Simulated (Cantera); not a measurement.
Input (Python, Cantera) and output of one run.

```python
import numpy as np
import cantera as ct

gas_names = """
    C CF CF2 CF3 CF4 CH CHF3 CH2 CH2F2 CH3 CH3F CH4 C2 C2F2 C2F4 C2H C2HF C2H2,acetylene C2H2,vinylidene
    C2H3,vinyl C2H4 C2H5 C2H6 C3 C3H3,propargyl C3H4,allene C3H4,propyne C3H4,cyclo- C3H5,allyl
    C3H6,propylene C3H6,cyclo- C3H7,n-propyl C3H7,i-propyl C3H8 C4 C4H2 C4H4,1,3-cyclo- C4H6,butadiene
    C4H6,2-butyne C4H6,cyclo- C4H8,1-butene C4H8,cis2-buten C4H8,tr2-butene C4H8,isobutene C4H8,cyclo-
    C4H9,n-butyl C4H9,i-butyl C4H9,s-butyl C4H9,t-butyl C4H10,isobutane C4H10,n-butane C5 C5H6,1,3cyclo-
    C5H8,cyclo- C5H10,1-pentene C5H10,cyclo- C5H11,pentyl C5H11,t-pentyl C5H12,n-pentane C5H12,i-pentane
    CH3C(CH3)2CH3 C6H2 C6H5,phenyl C6H6 C6H10,cyclo- C6H12,1-hexene C6H12,cyclo- C6H13,n-hexyl
    C7H7,benzyl C7H8 C7H14,1-heptene C7H15,n-heptyl C7H16,n-heptane C8H8,styrene C8H10,ethylbenz
    C8H16,1-octene C8H17,n-octyl C8H18,isooctane C8H18,n-octane C9H19,n-nonyl C10H8,naphthale
    C10H21,n-decyl C12H9,o-bipheny C12H10,bipheny F F2 H HF H2 H2F2 H3F3 H4F4 H5F5 H6F6 H7F7
""".split()
cond_names = """
    C(gr) C6H6(L) C7H8(L) C8H18(L),n-octa
""".split()


def load(file, names, dense=False):
    # The tables refer to 1 bar. Condensed volumes are neglected.
    table = {s.name: s for s in ct.Species.list_from_file(file)}
    out = []
    for n in names:
        d = dict(table[n].input_data)
        d["thermo"] = dict(d["thermo"], **{"reference-pressure": 1e5})
        if dense:
            d["equation-of-state"] = {"model": "constant-volume", "density": "1e6 g/cm^3"}
        out.append(ct.Species.from_dict(d))
    return out


gas = ct.Solution(thermo="ideal-gas", species=load("nasa_gas.yaml", gas_names))
cond = {s.name: ct.Solution(thermo="fixed-stoichiometry", species=[s], name=s.name)
        for s in load("nasa_condensed.yaml", cond_names, dense=True)}
atoms = {
    'CF4': {'C': 1, 'F': 4},
    'H2': {'H': 2},
}
top_T = {'C(gr)': 4500}  # K; cautious upper limits of use, not melting points


def equilibrate(T, P, feed):
    n = {}
    for name, mol in feed.items():
        for a, k in atoms[name].items():
            n[a] = n.get(a, 0.0) + k * mol
    gas.TPX = T, P, n
    mass = sum(n.values()) * gas.mean_molecular_weight
    gas.equilibrate("TP")
    valid = [c for c in cond.values() if c.min_temp <= T <= top_T.get(c.name, c.max_temp)]
    mix = ct.Mixture([(gas, mass / gas.mean_molecular_weight)] + [(c, 0.0) for c in valid])
    mix.T, mix.P = T, P
    mix.equilibrate("TP", solver="vcs", rtol=1e-11, max_steps=5000)
    return mix


results = []
feed = {'CF4': 1, 'H2': 0.31}  # mol
P = 133.322  # Pa
for T in [2948, 2998, 3048, 3098, 3148, 3198, 3248, 3298, 3348, 3398, 3448, 3498]:
    mix = equilibrate(T, P, feed)
    results.append((T, P, feed, dict(zip(mix.species_names, mix.species_moles))))

top = {s: max(r[3][s] / sum(r[3][g] for g in gas_names) for r in results) for s in gas_names}
cols = sorted((s for s in top if top[s] > 0.0001), key=lambda s: -top[s])[:9]
seen = [c for c in cond_names if any(r[3].get(c, 0) > 1e-12 for r in results)]
print("log10 of partial pressures in bar; condensed amounts in mol")
print(f"{'T/K':>10s}" + "".join(f"{s[:9]:>10s}" for s in cols + seen))
for T, P, feed, n in results:
    ng = sum(n[g] for g in gas_names)
    print(f"{T:10.4g}" + "".join(f"{np.log10(max(n[s] / ng * P / 1e5, 1e-99)):10.3f}" for s in cols)
          + "".join(f"{n.get(c, 0):10.4g}" for c in seen))
```

Output:

```
log10 of partial pressures in bar; condensed amounts in mol
       T/K         F         C        HF         H        CF        C3        C2       CF2        C5
      2948    -3.012    -4.665    -3.764    -4.747    -4.147    -4.204    -5.051    -5.280    -6.313
      2998    -3.010    -4.538    -3.790    -4.598    -4.184    -4.219    -4.978    -5.470    -6.428
      3048    -3.010    -4.419    -3.823    -4.462    -4.222    -4.243    -4.913    -5.657    -6.555
      3098    -3.009    -4.306    -3.867    -4.341    -4.264    -4.277    -4.858    -5.843    -6.696
      3148    -3.009    -4.202    -3.921    -4.236    -4.309    -4.323    -4.814    -6.029    -6.854
      3198    -3.010    -4.106    -3.987    -4.147    -4.358    -4.382    -4.780    -6.214    -7.031
      3248    -3.011    -4.019    -4.065    -4.074    -4.412    -4.457    -4.759    -6.401    -7.232
      3298    -3.012    -3.941    -4.154    -4.016    -4.471    -4.550    -4.753    -6.590    -7.460
      3348    -3.014    -3.873    -4.252    -3.970    -4.537    -4.663    -4.762    -6.782    -7.720
      3398    -3.016    -3.816    -4.357    -3.936    -4.610    -4.799    -4.788    -6.977    -8.015
      3448    -3.018    -3.769    -4.466    -3.911    -4.690    -4.957    -4.830    -7.175    -8.347
      3498    -3.020    -3.732    -4.578    -3.892    -4.775    -5.138    -4.890    -7.376    -8.712
```

Cantera equilibrium calculation (NASA polynomials, part measured and part estimated; ideal gas, pure solids and liquids).
